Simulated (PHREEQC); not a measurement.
Part of a PHREEQC output (ion-association model, wateq4f.dat) (species under 1e-09 mol/kgw left out):

```
Initial solution 1.

-----------------------------Solution composition------------------------------

	Elements           Molality       Moles

	P                 2.400e-03   2.400e-03
	S(6)              1.000e-03   1.000e-03
	Zn                1.000e-03   1.000e-03

----------------------------Description of solution----------------------------

                                       pH  =   2.766      Charge balance
                                       pe  =   4.000
                        Activity of water  =   1.000
                 Ionic strength (mol/kgw)  =   5.361e-03
                       Mass of water (kg)  =   1.000e+00
                 Total alkalinity (eq/kg)  =  -2.400e-03
                       Temperature (°C)  =  25.00
                  Electrical balance (eq)  =  -4.263e-14
 Percent error, 100*(Cat-|An|)/(Cat+|An|)  =  -0.00
                               Iterations  =   8
                                  Total H  = 1.110196e+02
                                  Total O  = 5.551982e+01

----------------------------Distribution of species----------------------------

                                               Log       Log       Log    mole V
   Species          Molality    Activity  Molality  Activity     Gamma  cm³/mol

   H+              1.840e-03   1.714e-03    -2.735    -2.766    -0.031      0.00
   H2O             5.551e+01   9.999e-01     1.744    -0.000     0.000     18.07
P             2.400e-03
   H2PO4-          1.945e-03   1.803e-03    -2.711    -2.744    -0.033     (0)
   H3PO4           4.544e-04   4.550e-04    -3.343    -3.342     0.001     (0)
   HPO4-2          8.877e-08   6.530e-08    -7.052    -7.185    -0.133     (0)
S(6)          1.000e-03
   SO4-2           8.003e-04   5.884e-04    -3.097    -3.230    -0.134     (0)
   HSO4-           1.060e-04   9.807e-05    -3.975    -4.008    -0.034     (0)
   ZnSO4           9.251e-05   9.262e-05    -4.034    -4.033     0.001     (0)
   Zn(SO4)2-2      6.058e-07   4.430e-07    -6.218    -6.354    -0.136     (0)
Zn            1.000e-03
   Zn+2            9.069e-04   6.714e-04    -3.042    -3.173    -0.131     (0)
   ZnSO4           9.251e-05   9.262e-05    -4.034    -4.033     0.001     (0)
   Zn(SO4)2-2      6.058e-07   4.430e-07    -6.218    -6.354    -0.136     (0)

------------------------------Saturation indices-------------------------------

  Phase               SI** log IAP   log K(298 K,   1 atm)

  Bianchite        -4.64     -6.40   -1.76  ZnSO4:6H2O
  Goslarite        -4.44     -6.40   -1.96  ZnSO4:7H2O
  H2(g)           -13.53    -16.68   -3.15  H2
  H2O(g)           -1.51     -0.00    1.51  H2O
  O2(g)           -56.12    -59.02   -2.89  O2
  Zincite(c)       -8.78      2.36   11.14  ZnO
  Zincosite        -9.41     -6.40    3.01  ZnSO4
  Zn(OH)2-a       -10.09      2.36   12.45  Zn(OH)2
  Zn(OH)2-b        -9.39      2.36   11.75  Zn(OH)2
  Zn(OH)2-c        -9.84      2.36   12.20  Zn(OH)2
  Zn(OH)2-e        -9.14      2.36   11.50  Zn(OH)2
  Zn(OH)2-g        -9.35      2.36   11.71  Zn(OH)2
  Zn2(OH)2SO4     -11.54     -4.04    7.50  Zn2(OH)2SO4
  Zn3(PO4)2:4w    -11.01    -43.05  -32.04  Zn3(PO4)2:4H2O
  Zn3O(SO4)2      -29.47    -10.45   19.02  ZnO:2ZnSO4
  Zn4(OH)6SO4     -27.73      0.67   28.40  Zn4(OH)6SO4
  ZnMetal         -36.93    -11.17   25.76  Zn
  ZnO(a)           -8.95      2.36   11.31  ZnO
  ZnSO4:H2O        -5.83     -6.40   -0.57  ZnSO4:H2O

**For a gas, SI = log10(fugacity). Fugacity = pressure * phi / 1 atm.
  For ideal gases, phi = 1.
```

### Question
What share of the P does its main species hold, and what mean charge does dissolved P carry?

### Answer
H2PO4- holds 81 % of the P; over all its species the charge per P is -0.81.

Precipitation was switched off in this run. Species that the database lacks are ignored. H3PO4, which wateq4f.dat lacks, is added to it with the constant of phreeqc.dat. The database has no phosphate complexes of Zn. Rows of some solids may be left out of the saturation table. The pe isn't typed and stays at its default of 4, so the indices of metals, sulfur and redox gases mean little.
